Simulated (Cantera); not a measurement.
A perfectly stirred reactor is fed with 2.71 % CH₃OH, 0.513 % O₂, 96.8 % N₂, equivalence ratio 7.9, at 4.20 bar; it is held at 1523 K, and followed from long to short residence time.

Model: GRI-Mech 3.0 (53 species, 325 reactions), integrated in Cantera. GRI-Mech 3.0 was tuned for natural gas; its chemistry of methanol as a main component is partial and can be far from experiment.

Problem. Predict: x(CH₃OH) at τ = 9.60 s; x(O₂) at τ = 9.60 s; x(CH₂CO) at τ = 9.60 s; x(CH₃OH) at τ = 36.0 ms; x(O₂) at τ = 36.0 ms; x(H₂O₂) at τ = 36.0 ms; x(NO) at τ = 36.0 ms; x(CH₂CO) at τ = 36.0 ms.

Solution. 
```
Property                    Value
-----------------------  --------
x(CH₃OH) at τ = 9.60 s    1.36e-6
x(O₂) at τ = 9.60 s       6.73e-6
x(CH₂CO) at τ = 9.60 s    5.42e-8
x(CH₃OH) at τ = 36.0 ms   2.61e-5
x(O₂) at τ = 36.0 ms     0.000116
x(H₂O₂) at τ = 36.0 ms    2.02e-9
x(NO) at τ = 36.0 ms      5.00e-9
x(CH₂CO) at τ = 36.0 ms   1.78e-7
```
